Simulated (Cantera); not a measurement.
## Equilibrium for fluorocarbon and chlorocarbon gases: CCl4 + H2

Input: 1 mol CCl4, 0.51 mol H2, held at 1.33 mbar.

Cantera equilibrium calculation (NASA polynomials, part measured and part estimated; ideal gas, pure solids and liquids). Candidate condensed phases: C, C6H6, C7H8, C8H18; 91 gas species. Rates play no part.

```csv
T (K),log p Cl,log p Cl2,log p HCl,log p CCl4,log p C2Cl2,log p H,n C(graphite)
898,-5.70,-3.10,-3.27,-7.84,-13.12,<-14,1.000
948,-5.32,-3.10,-3.27,-8.12,-12.47,<-14,1.000
998,-4.98,-3.11,-3.27,-8.37,-11.88,<-14,1.000
1048,-4.67,-3.11,-3.27,-8.60,-11.35,-14.86,1.000
1098,-4.39,-3.12,-3.27,-8.82,-10.88,-14.14,1.000
1148,-4.14,-3.13,-3.28,-9.03,-10.45,-13.48,1.000
1198,-3.91,-3.16,-3.29,-9.25,-10.07,-12.88,1.000
1248,-3.71,-3.20,-3.30,-9.47,-9.73,-12.31,1.000
1298,-3.54,-3.25,-3.32,-9.73,-9.44,-11.79,1.000
1348,-3.39,-3.33,-3.34,-10.01,-9.20,-11.30,1.000
1398,-3.27,-3.44,-3.36,-10.35,-9.01,-10.83,1.000
1448,-3.18,-3.58,-3.39,-10.74,-8.88,-10.37,1.000
1498,-3.11,-3.75,-3.41,-11.18,-8.79,-9.92,1.000
1548,-3.07,-3.95,-3.43,-11.67,-8.75,-9.48,1.000
```
log p: log10 of the partial pressure in bar; n: condensed amount in mol.

From 898 K to 1548 K the condensed part is C(graphite). The main C-bearing gas is CCl4 at 898 K and C2Cl2 at 1548 K.
